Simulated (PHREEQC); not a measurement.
PHREEQC input (ion-association model, wateq4f.dat):

```
SOLUTION 1
  temp 25
  units mmol/kgw
  pH 7 charge
  Cl 3.2
  Ni 1.6
  B 0.132
  Na 0.066
  S(6) 45
  Fe(2) 45
END
```

Output (species under 1e-12 mol/kgw left out):

```
Initial solution 1.

-----------------------------Solution composition------------------------------

	Elements           Molality       Moles

	B                 1.320e-04   1.320e-04
	Cl                3.200e-03   3.200e-03
	Fe(2)             4.500e-02   4.500e-02
	Na                6.600e-05   6.600e-05
	Ni                1.600e-03   1.600e-03
	S(6)              4.500e-02   4.500e-02

----------------------------Description of solution----------------------------

                                       pH  =   7.169      Charge balance
                                       pe  =   4.000
                        Activity of water  =   0.999
                 Ionic strength (mol/kgw)  =   1.116e-01
                       Mass of water (kg)  =   1.000e+00
                 Total alkalinity (eq/kg)  =   6.600e-05
                       Temperature (°C)  =  25.00
                  Electrical balance (eq)  =   1.745e-13
 Percent error, 100*(Cat-|An|)/(Cat+|An|)  =   0.00
                               Iterations  =   6
                                  Total H  = 1.110129e+02
                                  Total O  = 5.568668e+01

----------------------------Distribution of species----------------------------

                                               Log       Log       Log    mole V
   Species          Molality    Activity  Molality  Activity     Gamma  cm³/mol

   OH-             1.957e-07   1.474e-07    -6.708    -6.831    -0.123     (0)
   H+              8.262e-08   6.782e-08    -7.083    -7.169    -0.086      0.00
   H2O             5.551e+01   9.987e-01     1.744    -0.001     0.000     18.07
B             1.320e-04
   H3BO3           1.305e-04   1.339e-04    -3.885    -3.873     0.011     (0)
   H2BO3-          1.545e-06   1.136e-06    -5.811    -5.945    -0.134     (0)
Cl            3.200e-03
   Cl-             3.152e-03   2.384e-03    -2.501    -2.623    -0.121     (0)
   FeCl+           4.487e-05   3.483e-05    -4.348    -4.458    -0.110     (0)
   NiCl+           2.681e-06   2.078e-06    -5.572    -5.682    -0.111     (0)
   NiCl2           1.753e-08   1.799e-08    -7.756    -7.745     0.011     (0)
Fe(2)         4.500e-02
   Fe+2            2.727e-02   1.059e-02    -1.564    -1.975    -0.411     (0)
   FeSO4           1.762e-02   1.808e-02    -1.754    -1.743     0.011     (0)
   FeOH+           6.350e-05   4.929e-05    -4.197    -4.307    -0.110     (0)
   FeCl+           4.487e-05   3.483e-05    -4.348    -4.458    -0.110     (0)
   FeHSO4+         1.040e-08   8.062e-09    -7.983    -8.094    -0.111     (0)
   Fe(OH)2         6.020e-09   6.177e-09    -8.220    -8.209     0.011     (0)
   Fe(OH)3-        4.354e-12   3.379e-12   -11.361   -11.471    -0.110     (0)
Na            6.600e-05
   Na+             6.299e-05   4.889e-05    -4.201    -4.311    -0.110     (0)
   NaSO4-          3.012e-06   2.354e-06    -5.521    -5.628    -0.107     (0)
Ni            1.600e-03
   Ni+2            9.617e-04   3.471e-04    -3.017    -3.460    -0.443     (0)
   NiSO4           6.337e-04   6.502e-04    -3.198    -3.187     0.011     (0)
   NiCl+           2.681e-06   2.078e-06    -5.572    -5.682    -0.111     (0)
   Ni(SO4)2-2      9.294e-07   3.355e-07    -6.032    -6.474    -0.443     (0)
   NiOH+           9.103e-07   7.056e-07    -6.041    -6.151    -0.111     (0)
   NiCl2           1.753e-08   1.799e-08    -7.756    -7.745     0.011     (0)
   Ni(OH)2         7.335e-09   7.526e-09    -8.135    -8.123     0.011     (0)
   Ni(OH)3-        1.430e-12   1.108e-12   -11.845   -11.955    -0.111     (0)
S(6)          4.500e-02
   SO4-2           2.674e-02   9.607e-03    -1.573    -2.017    -0.445     (0)
   FeSO4           1.762e-02   1.808e-02    -1.754    -1.743     0.011     (0)
   NiSO4           6.337e-04   6.502e-04    -3.198    -3.187     0.011     (0)
   NaSO4-          3.012e-06   2.354e-06    -5.521    -5.628    -0.107     (0)
   Ni(SO4)2-2      9.294e-07   3.355e-07    -6.032    -6.474    -0.443     (0)
   HSO4-           8.238e-08   6.335e-08    -7.084    -7.198    -0.114     (0)
   FeHSO4+         1.040e-08   8.062e-09    -7.983    -8.094    -0.111     (0)

------------------------------Saturation indices-------------------------------

  Phase               SI** log IAP   log K(298 K,   1 atm)

  Bunsenite        -1.57     10.88   12.45  NiO
  H2(g)           -22.34    -25.49   -3.15  H2
  H2O(g)           -1.51     -0.00    1.51  H2O
  Halite           -8.52     -6.93    1.58  NaCl
  Melanterite      -1.79     -4.00   -2.21  FeSO4:7H2O
  Mirabilite       -9.53    -10.64   -1.11  Na2SO4:10H2O
  Morenosite       -3.12     -5.48   -2.36  NiSO4:7H2O
  Ni(OH)2           0.08     10.88   10.80  Ni(OH)2
  Ni4(OH)6SO4      -4.85     27.15   32.00  Ni4(OH)6SO4
  O2(g)           -38.51    -41.41   -2.89  O2
  Retgersite       -3.44     -5.48   -2.04  NiSO4:6H2O
  Thenardite      -10.46    -10.64   -0.18  Na2SO4

**For a gas, SI = log10(fugacity). Fugacity = pressure * phi / 1 atm.
  For ideal gases, phi = 1.
```

Precipitation was switched off in this run. The solution is supersaturated, for example in Ni(OH)2, so a real one may precipitate; this is no full list. Species that the database lacks are ignored. Rows of some solids may be left out of the saturation table. The pe isn't typed and stays at its default of 4, so the indices of metals, sulfur and redox gases mean little.
